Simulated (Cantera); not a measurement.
**Equilibrium for silicon oxide and oxynitride deposition: TEOS + O2**

Charge: 1 mol TEOS, 5.1 mol O2.

Method: chemical equilibrium by Gibbs-energy minimisation in Cantera with the NASA 1993 tables (ideal gas, pure condensed phases). Candidate condensed phases: C, C6H6, C7H8, C8H18, H2O, Si, SiC, SiO2; 123 gas species. The feed counts by its element totals alone. The tables hold silica as quartz up to 1696 K and as liquid above; real silica turns to tridymite and cristobalite and melts near 1996 K. Kinetics and transport are ignored.

**Question.** Map the stable condensed phases over T = 650, 700, 750, 800, 850, 900, 950, 1000, 1050, 1100, 1150, 1200, 1250 K and P in Pa = 5, 13, 36, 98, 260, 710, 1900, 5100, 14000, 37000, 100000.

**Answer.** 
```
T in K \ P in Pa
              5     13     36     98    260    710   1900   5100  14000  37000 100000
   1250       A      A      A      A      A      A      A      A      A      A      A
   1200       A      A      A      A      A      A      A      A      A      A      A
   1150       A      A      A      A      A      A      A      A      A      A      A
   1100       A      A      A      A      A      A      A      A      A      A      A
   1050       A      A      A      A      A      A      A      A      A      A      A
   1000       A      A      A      A      A      A      A      A      A      A      A
    950       A      A      A      A      A      A      A      A      A      A      A
    900       A      A      A      A      A      A      A      A      A      B      B
    850       A      A      A      A      A      A      A      A      B      B      B
    800       A      A      A      A      A      A      A      B      B      B      B
    750       A      A      A      A      A      B      B      B      B      B      B
    700       A      A      A      B      B      B      B      B      B      B      B
    650       A      B      B      B      B      B      B      B      B      B      B
```
A: SiO2; B: C + SiO2.
